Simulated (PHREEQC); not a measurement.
0.12 mol of Quartz (SiO2) reacts with 1 kg of water at 40 °C by the database's rate law, with 9.4 m² per mol, salt factor 1. Oxygen is held at 0.21 atm. The system is closed to CO2. No other solid was allowed to form.

Base run: PHREEQC, ion-association model, phreeqc.dat. Each further column changes one thing. The table gives dissolved Si (mol/kgw).

```
time (s)     base  surface area ten times larger  temperature from 40 to 55 °C
--------  -------  -----------------------------  ----------------------------
125000    1.63e-8                        1.63e-7                       7.91e-8
375000    4.89e-8                        4.88e-7                       2.37e-7
500000    6.52e-8                        6.51e-7                       3.16e-7
625000    8.15e-8                        8.13e-7                       3.95e-7
875000    1.14e-7                        1.14e-6                       5.53e-7
1120000   1.47e-7                        1.46e-6                       7.11e-7
1250000   1.63e-7                        1.62e-6                       7.90e-7
1380000   1.79e-7                        1.78e-6                       8.69e-7
1620000   2.12e-7                        2.11e-6                       1.03e-6
1880000   2.44e-7                        2.43e-6                       1.18e-6
2000000   2.61e-7                        2.59e-6                       1.26e-6
```

Away from 25 °C the constants follow the database's enthalpies or fits; those with neither stay at their 25 °C values.
